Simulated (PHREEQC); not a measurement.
Part of a PHREEQC output (ion-association model, wateq4f.dat) (species under 1e-09 mol/kgw left out):

```
Initial solution 1.

-----------------------------Solution composition------------------------------

	Elements           Molality       Moles

	Ca                6.051e-04   6.051e-04
	Cl                5.032e-03   5.032e-03
	K                 2.156e-06   2.156e-06
	Li                5.474e-05   5.474e-05
	Mg                5.771e-03   5.771e-03
	Mn(2)             5.838e-05   5.838e-05
	Na                1.770e-02   1.770e-02  Charge balance
	Ni                8.194e-05   8.194e-05
	Pb                7.546e-05   7.546e-05
	S(6)              1.513e-02   1.513e-02

----------------------------Description of solution----------------------------

                                       pH  =   2.610
                                       pe  =  11.100
                        Activity of water  =   0.999
                 Ionic strength (mol/kgw)  =   4.331e-02
                       Mass of water (kg)  =   1.000e+00
                 Total alkalinity (eq/kg)  =  -4.344e-03
                       Temperature (°C)  =  25.00
                  Electrical balance (eq)  =   1.735e-17
 Percent error, 100*(Cat-|An|)/(Cat+|An|)  =   0.00
                               Iterations  =   9
                                  Total H  = 1.110168e+02
                                  Total O  = 5.556673e+01

----------------------------Distribution of species----------------------------

                                               Log       Log       Log    mole V
   Species          Molality    Activity  Molality  Activity     Gamma  cm³/mol

   H+              2.856e-03   2.455e-03    -2.544    -2.610    -0.066      0.00
   H2O             5.551e+01   9.992e-01     1.744    -0.000     0.000     18.07
Ca            6.051e-04
   Ca+2            4.010e-04   1.967e-04    -3.397    -3.706    -0.309     (0)
   CaSO4           2.006e-04   2.026e-04    -3.698    -3.693     0.004     (0)
   CaHSO4+         3.513e-06   2.914e-06    -5.454    -5.536    -0.081     (0)
Cl            5.032e-03
   Cl-             5.028e-03   4.134e-03    -2.299    -2.384    -0.085     (0)
   PbCl+           2.798e-06   2.320e-06    -5.553    -5.634    -0.081     (0)
   MnCl+           4.027e-07   3.357e-07    -6.395    -6.474    -0.079     (0)
   NiCl+           3.285e-07   2.725e-07    -6.483    -6.565    -0.081     (0)
   PbCl2           1.505e-08   1.521e-08    -7.822    -7.818     0.004     (0)
   NiCl2           4.050e-09   4.091e-09    -8.393    -8.388     0.004     (0)
K             2.156e-06
   K+              2.081e-06   1.711e-06    -5.682    -5.767    -0.085     (0)
   KSO4-           7.420e-08   6.207e-08    -7.130    -7.207    -0.078     (0)
Li            5.474e-05
   Li+             5.352e-05   4.501e-05    -4.271    -4.347    -0.075     (0)
   LiSO4-          1.217e-06   1.014e-06    -5.915    -5.994    -0.079     (0)
Mg            5.771e-03
   Mg+2            3.606e-03   1.808e-03    -2.443    -2.743    -0.300     (0)
   MgSO4           2.165e-03   2.187e-03    -2.664    -2.660     0.004     (0)
Mn(2)         5.838e-05
   Mn+2            3.986e-05   1.993e-05    -4.399    -4.701    -0.301     (0)
   MnSO4           1.811e-05   1.829e-05    -4.742    -4.738     0.004     (0)
   MnCl+           4.027e-07   3.357e-07    -6.395    -6.474    -0.079     (0)
Na            1.770e-02
   Na+             1.726e-02   1.435e-02    -1.763    -1.843    -0.080     (0)
   NaSO4-          4.438e-04   3.713e-04    -3.353    -3.430    -0.078     (0)
Ni            8.194e-05
   Ni+2            5.545e-05   2.624e-05    -4.256    -4.581    -0.325     (0)
   NiSO4           2.615e-05   2.641e-05    -4.583    -4.578     0.004     (0)
   NiCl+           3.285e-07   2.725e-07    -6.483    -6.565    -0.081     (0)
   Ni(SO4)2-2      1.547e-08   7.320e-09    -7.811    -8.135    -0.325     (0)
   NiCl2           4.050e-09   4.091e-09    -8.393    -8.388     0.004     (0)
Pb            7.546e-05
   PbSO4           4.051e-05   4.092e-05    -4.392    -4.388     0.004     (0)
   Pb+2            2.979e-05   1.410e-05    -4.526    -4.851    -0.325     (0)
   PbCl+           2.798e-06   2.320e-06    -5.553    -5.634    -0.081     (0)
   Pb(SO4)2-2      2.342e-06   1.108e-06    -5.630    -5.955    -0.325     (0)
   PbCl2           1.505e-08   1.521e-08    -7.822    -7.818     0.004     (0)
S(6)          1.513e-02
   SO4-2           1.074e-02   5.162e-03    -1.969    -2.287    -0.318     (0)
   MgSO4           2.165e-03   2.187e-03    -2.664    -2.660     0.004     (0)
   HSO4-           1.485e-03   1.232e-03    -2.828    -2.909    -0.081     (0)
   NaSO4-          4.438e-04   3.713e-04    -3.353    -3.430    -0.078     (0)
   CaSO4           2.006e-04   2.026e-04    -3.698    -3.693     0.004     (0)
   PbSO4           4.051e-05   4.092e-05    -4.392    -4.388     0.004     (0)
   NiSO4           2.615e-05   2.641e-05    -4.583    -4.578     0.004     (0)
   MnSO4           1.811e-05   1.829e-05    -4.742    -4.738     0.004     (0)
   CaHSO4+         3.513e-06   2.914e-06    -5.454    -5.536    -0.081     (0)
   Pb(SO4)2-2      2.342e-06   1.108e-06    -5.630    -5.955    -0.325     (0)
   LiSO4-          1.217e-06   1.014e-06    -5.915    -5.994    -0.079     (0)
   KSO4-           7.420e-08   6.207e-08    -7.130    -7.207    -0.078     (0)
   Ni(SO4)2-2      1.547e-08   7.320e-09    -7.811    -8.135    -0.325     (0)

------------------------------Saturation indices-------------------------------

  Phase               SI** log IAP   log K(298 K,   1 atm)

  Anglesite         0.65     -7.14   -7.79  PbSO4
  Birnessite      -15.66     27.94   43.60  MnO2
  Brucite         -14.36      2.48   16.84  Mg(OH)2
  Bunsenite       -11.81      0.64   12.45  NiO
  Cotunnite        -4.85     -9.62   -4.77  PbCl2
  Epsomite         -2.89     -5.03   -2.14  MgSO4:7H2O
  Gypsum           -1.41     -5.99   -4.58  CaSO4:2H2O
  H2(g)           -27.42    -30.57   -3.15  H2
  H2O(g)           -1.51     -0.00    1.51  H2O
  Halite           -5.81     -4.23    1.58  NaCl
  Hausmannite     -32.05     28.98   61.03  Mn3O4
  Larnakite        -6.49     -6.77   -0.28  PbO:PbSO4
  Litharge        -12.35      0.37   12.72  PbO
  Manganite       -11.11     14.23   25.34  MnOOH
  Massicot        -12.54      0.37   12.91  PbO
  Minium          -45.16     28.53   73.69  Pb3O4
  Mirabilite       -4.86     -5.98   -1.11  Na2SO4:10H2O
  MnCl2:4H2O      -12.18     -9.47    2.71  MnCl2:4H2O
  MnSO4            -9.66     -6.99    2.67  MnSO4
  Morenosite       -4.51     -6.87   -2.36  NiSO4:7H2O
  Ni(OH)2         -10.16      0.64   10.80  Ni(OH)2
  Ni4(OH)6SO4     -36.95     -4.95   32.00  Ni4(OH)6SO4
  Nsutite         -14.63     27.94   42.56  MnO2
  O2(g)           -28.35    -31.24   -2.89  O2
  Pb(OH)2          -7.78      0.37    8.15  Pb(OH)2
  Pb2O(OH)2       -25.46      0.74   26.20  PbO:Pb(OH)2
  Pb2O3           -32.88     28.16   61.04  Pb2O3
  Pb3O2SO4        -16.80     -6.40   10.40  PbSO4:2PbO
  Pb4(OH)6SO4     -27.13     -6.03   21.10  Pb4(OH)6SO4
  Pb4O3SO4        -28.13     -6.03   22.10  PbSO4:3PbO
  PbMetal         -31.32    -27.05    4.27  Pb
  PbO:0.3H2O      -12.61      0.37   12.98  PbO:0.33H2O
  Plattnerite     -21.51     27.79   49.30  PbO2
  Portlandite     -21.29      1.51   22.80  Ca(OH)2
  Pyrochroite     -14.68      0.52   15.20  Mn(OH)2
  Pyrolusite      -13.44     27.94   41.38  MnO2
  Retgersite       -4.83     -6.87   -2.04  NiSO4:6H2O
  Thenardite       -5.79     -5.97   -0.18  Na2SO4

**For a gas, SI = log10(fugacity). Fugacity = pressure * phi / 1 atm.
  For ideal gases, phi = 1.
```

Question: What share of the Ni does its main species hold, and what mean charge does dissolved Ni carry?

Answer: Ni+2 holds 68 % of the Ni; over all its species the charge per Ni is 1.36.

This is a speciation only: nothing precipitates in the calculation. The solution is supersaturated, for example in Anglesite, so a real one may precipitate; this is no full list. Rows of some solids may be left out of the saturation table.
